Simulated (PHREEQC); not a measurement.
PHREEQC input (ion-association model, phreeqc.dat):

```
SOLUTION 1
  temp 20
  units mol/kgw
  pH 7 charge
  N(-3) 0.0059
  B 0.092
  Cl 0.18
END
```

Output (species under 1e-12 mol/kgw left out):

```
Initial solution 1.

-----------------------------Solution composition------------------------------

	Elements           Molality       Moles

	B                 9.200e-02   9.200e-02
	Cl                1.800e-01   1.800e-01
	N(-3)             5.900e-03   5.900e-03

----------------------------Description of solution----------------------------

                                       pH  =   0.855      Charge balance
                                       pe  =   4.000
    Specific Conductance (µS/cm,  20°C)  = 53162
                        Density (g/cm³)  =   1.00356
                               Volume (L)  =   1.00877
                        Activity of water  =   0.992
                 Ionic strength (mol/kgw)  =   1.800e-01
                       Mass of water (kg)  =   1.000e+00
                 Total alkalinity (eq/kg)  =  -1.741e-01
                       Temperature (°C)  =  20.00
                  Electrical balance (eq)  =   5.354e-12
 Percent error, 100*(Cat-|An|)/(Cat+|An|)  =   0.00
                               Iterations  =   7
                                  Total H  = 1.114861e+02
                                  Total O  = 5.578222e+01

----------------------------Distribution of species----------------------------

                                               Log       Log       Log    mole V
   Species          Molality    Activity  Molality  Activity     Gamma  cm³/mol

   H+              1.741e-01   1.398e-01    -0.759    -0.855    -0.095      0.00
   H2O             5.551e+01   9.923e-01     1.744    -0.003     0.000     18.05
B             9.200e-02
   H3BO3           9.200e-02   9.589e-02    -1.036    -1.018     0.018     38.83
   H2BO3-          4.779e-10   3.597e-10    -9.321    -9.444    -0.123     (0)
Cl            1.800e-01
   Cl-             1.800e-01   1.305e-01    -0.745    -0.884    -0.140     18.26
N(-3)         5.900e-03
   NH4+            5.900e-03   4.089e-03    -2.229    -2.388    -0.159     18.06
   NH3             1.116e-11   1.164e-11   -10.952   -10.934     0.018     24.19

------------------------------Saturation indices-------------------------------

  Phase               SI** log IAP   log K(293 K,   1 atm)

  H2(g)            -9.75    -12.84   -3.09  H2
  H2O(g)           -1.64     -0.00    1.63  H2O
  NH3(g)          -12.84    -10.93    1.90  NH3
  O2(g)           -65.50    -68.35   -2.85  O2

**For a gas, SI = log10(fugacity). Fugacity = pressure * phi / 1 atm.
  For ideal gases, phi = 1.
```

This is a speciation only: nothing precipitates in the calculation. Complexes and solids missing from the database can't appear. Rows of some solids may be left out of the saturation table. The pe isn't typed and stays at its default of 4, so the indices of metals, sulfur and redox gases mean little.
